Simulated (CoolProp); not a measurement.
A single-stage vapour-compression cycle with CF3OCH3 (HFE-143m): evaporating at 303.15 K (dew point), condensing at 357.15 K (bubble point), superheat 8 K, subcooling 8 K, compressor efficiency 0.9, no pressure losses. Each further row changes one setting.

The numbers come from the reference Helmholtz-energy equation of state, Akasaka 2012 in CoolProp.

```
case                              cooling COP  pressure ratio  discharge temperature (K)  refrigerating effect (kJ/kg)  volumetric capacity (kJ/m³)
--------------------------------  -----------  --------------  -------------------------  ----------------------------  ---------------------------
as stated                                3.57            3.63                      367.6                           108                         3270
evaporating temperature 308.15 K            ?               ?                      367.4                             ?                         3870
condensing temperature 352.15 K             ?            3.28                      362.2                           117                         3540
subcooling 13 K                          3.87            3.63                      367.6                           117                         3550
superheat 18 K                           3.68            3.63                      376.1                             ?                         3420
compressor efficiency 0.8                   ?            3.63                      370.0                           108                         3270
```

**Question.** What belongs in the gaps?

**Answer.** 
- evaporating temperature 308.15 K, cooling COP: 4.13
- evaporating temperature 308.15 K, pressure ratio: 3.16
- evaporating temperature 308.15 K, refrigerating effect (kJ/kg): 111
- condensing temperature 352.15 K, cooling COP: 4.17
- superheat 18 K, refrigerating effect (kJ/kg): 119
- compressor efficiency 0.8, cooling COP: 3.18
